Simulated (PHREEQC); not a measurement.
**Buffer: an equilibrium model**

A solution holds 0.047 mol/kgw KHCO3 and 7.7e-05 mol/kgw Na2CO3, at 25 °C. Closed to the air; pH follows from the charge balance.

All values are PHREEQC results (Pitzer model, pitzer.dat), not measurements.

Task: Give the saturation index SI = log(IAP/K) of Kalicinite (KHCO3), Nahcolite (NaHCO3), before anything precipitates. Which could form?

Result: Kalicinite -3.24; Nahcolite -4.86. All of them are undersaturated. (pH 8.19.)
